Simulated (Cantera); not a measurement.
An adiabatic, constant-volume homogeneous reactor starts with 5.84 % CH4, 0.315 % H2, 19.7 % O2, 74.1 % N2, at 1700 K and 0.760 bar.

Model: GRI-Mech 3.0 (53 species, 325 reactions), integrated in Cantera.

x: mole fraction; the columns are a selection and need not sum to one.

```
t (s)     T (K)  P (bar)   x CH4     x H2    x O2    x H2O    x CH2O   x H2O2   x CH2CO
--------  -----  -------  ------  -------  ------  -------  --------  -------  --------
2.00e-6    1700    0.760  0.0584  0.00315   0.197  4.29e-7   2.27e-8  3.90e-9    <1e-12
5.52e-6    1700    0.760  0.0584  0.00315   0.197  2.31e-6   2.28e-7  1.78e-8    <1e-12
1.53e-5    1700    0.760  0.0583  0.00315   0.197  1.05e-5   2.17e-6  5.92e-8    <1e-12
4.21e-5    1700    0.760  0.0582  0.00316   0.197  6.30e-5   2.29e-5  1.61e-7  1.69e-10
0.000116   1702    0.761  0.0571  0.00326   0.197      [?]       [?]      [?]       [?]
0.000321   2687     1.24  <1e-12  0.00710  0.0780   0.0941  5.09e-11  2.42e-7    <1e-12
0.000887   2758     1.26  <1e-12  0.00592  0.0752   0.0977  5.01e-11  3.50e-7    <1e-12
0.00245    2748     1.26  <1e-12  0.00586  0.0714   0.0984  4.89e-11  3.37e-7    <1e-12
0.00676    2743     1.26  <1e-12  0.00584  0.0698   0.0986  4.84e-11  3.32e-7    <1e-12
0.0187     2743     1.26  <1e-12  0.00584  0.0698   0.0986  4.83e-11  3.32e-7    <1e-12
0.0516     2743     1.26  <1e-12  0.00584  0.0698   0.0986  4.83e-11  3.32e-7    <1e-12
0.142      2743     1.26  <1e-12  0.00584  0.0698   0.0986  4.83e-11  3.32e-7    <1e-12
0.393      2743     1.26  <1e-12  0.00584  0.0698   0.0986  4.83e-11  3.32e-7    <1e-12
1.09       2743     1.26  <1e-12  0.00584  0.0698   0.0986  4.83e-11  3.32e-7    <1e-12
3.00       2743     1.26  <1e-12  0.00584  0.0698   0.0986  4.83e-11  3.32e-7    <1e-12
```

### Question
What belongs in the gaps?

### Answer

- 0.000116, x H2O: 0.000829
- 0.000116, x CH2O: 0.000363
- 0.000116, x H2O2: 5.48e-7
- 0.000116, x CH2CO: 1.98e-7
